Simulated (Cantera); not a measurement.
Input: 1 mol C₂H₄, 0.0087 mol O₂, 0.2 mol N₂, equilibrated at 402 °C and 7.60 bar.

Method: chemical equilibrium by Gibbs-energy minimisation in Cantera with the NASA 1993 tables (ideal gas, pure condensed phases). Candidate condensed phases: C, C₆H₆, C₇H₈, C₈H₁₈, H₂O; 136 gas species. Equilibrium is a limit: real reactors are often held back by kinetics, nucleation or transport.

**Question.** What is the equilibrium state?

**Answer.** 
- x(CH₄): 0.745
- x(N₂): 0.158
- x(H₂): 0.0820
- x(H₂O): 0.0137
- x(NH₃): 0.000929
- x(CO₂): 4.36e-5
- x(CO): 2.17e-5
- x(C₂H₆): 1.88e-5
- n(C(graphite)): 1.06 mol
- gas amount: 1.260 mol
